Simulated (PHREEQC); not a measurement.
NH3 is added in steps, without added water, to 1 kg of water holding 0.016 mol HF, 0.2 mol NH4HF2, 0.00095 mol H4SiO4 and 0.086 mol H2SO4, at 20 °C. O2 is buffered at 0.21 atm. The system is closed to CO2. The run lets SiO2(a) precipitate or redissolve, and no other solid.

Base run: PHREEQC, ion-association model, wateq4f.dat. Each further column changes one thing. The table gives HF (mol/kgw).

| NH3 added (mol) | base | H4SiO4 left out | HF from 0.016 to 0.0032 mol/kgw | NH4HF2 from 0.2 to 0.22 mol/kgw | no solid may form |
|---|---|---|---|---|---|
| 0 | 0.166 | 0.167 | ___ | 0.171 | 0.166 |
| 0.135 | 0.112 | ___ | 0.107 | 0.116 | 0.112 |
| 0.315 | 0.0280 | ___ | 0.0229 | 0.0348 | 0.0280 |
| 0.45 | 7.96e-7 | 7.95e-7 | ___ | 1.36e-6 | 7.96e-7 |
| 0.585 | 2.51e-7 | ___ | 2.24e-7 | ___ | 2.51e-7 |
| 0.765 | 1.31e-7 | 1.31e-7 | 1.20e-7 | 1.60e-7 | 1.31e-7 |
| 0.9 | 9.64e-8 | 9.63e-8 | 8.95e-8 | 1.16e-7 | 9.64e-8 |
| 1.035 | 7.63e-8 | 7.62e-8 | 7.12e-8 | 9.14e-8 | 7.63e-8 |
| 1.215 | 5.97e-8 | 5.96e-8 | 5.59e-8 | 7.10e-8 | 5.97e-8 |
| 1.35 | 5.13e-8 | 5.13e-8 | 4.82e-8 | 6.08e-8 | 5.13e-8 |
| 1.485 | 4.50e-8 | 4.49e-8 | 4.23e-8 | 5.32e-8 | 4.50e-8 |
| 1.665 | 3.87e-8 | 3.86e-8 | ___ | 4.56e-8 | 3.87e-8 |
| 1.8 | 3.50e-8 | 3.49e-8 | 3.30e-8 | 4.12e-8 | 3.50e-8 |

### Question
What belongs in the gaps?

### Answer

- 0, HF from 0.016 to 0.0032 mol/kgw: 0.162
- 0.135, H4SiO4 left out: 0.113
- 0.315, H4SiO4 left out: 0.0294
- 0.45, HF from 0.016 to 0.0032 mol/kgw: 6.28e-7
- 0.585, H4SiO4 left out: 2.50e-7
- 0.585, NH4HF2 from 0.2 to 0.22 mol/kgw: 3.24e-7
- 1.665, HF from 0.016 to 0.0032 mol/kgw: 3.64e-8

wateq4f.dat counts part of the HF as a dimer, H2F2, which phreeqc.dat doesn't know; its constant is uncertain. SiF6-2 is the database's only silicon fluoride.
